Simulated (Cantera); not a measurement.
**Equilibrium for silicon carbide growth: SiCl4 + C3H8 + H2 + CH4**

Charge: 1 mol SiCl4, 0.069 mol C3H8, 250 mol H2, 0.12 mol CH4.

Method: chemical equilibrium by Gibbs-energy minimisation in Cantera with the NASA 1993 tables (ideal gas, pure condensed phases). Candidate condensed phases: C, C6H6, C7H8, C8H18, Si, SiC; 109 gas species. Mutual solubility and eutectic melting of coexisting phases are not modelled. The tables' values for SiCl3 are old estimates. Equilibrium is a limit: real reactors are often held back by kinetics, nucleation or transport.

Task: Map the stable condensed phases over T = 1225, 1275, 1325, 1375, 1425, 1475, 1525, 1575, 1625, 1675 °C and P in Pa = 100, 240, 560, 1300, 3200, 7500, 18000, 42000, 100000.

Result: 
```
T in °C \ P in Pa
            100    240    560   1300   3200   7500  18000  42000 100000
   1675       A      A      A      A      B      B      B      B      B
   1625       A      A      A      B      B      B      B      B      B
   1575       A      A      B      B      B      B      B      B      B
   1525       A      B      B      B      B      B      B      B      B
   1475       B      B      B      B      B      B      B      B      B
   1425       B      B      B      B      B      B      B      B      B
   1375       B      B      B      B      B      B      B      B      B
   1325       B      B      B      B      B      B      B      B      B
   1275       B      B      B      B      B      B      B      B      B
   1225       B      B      B      B      B      B      B      B      B
```
A: SiC; B: Si + SiC.
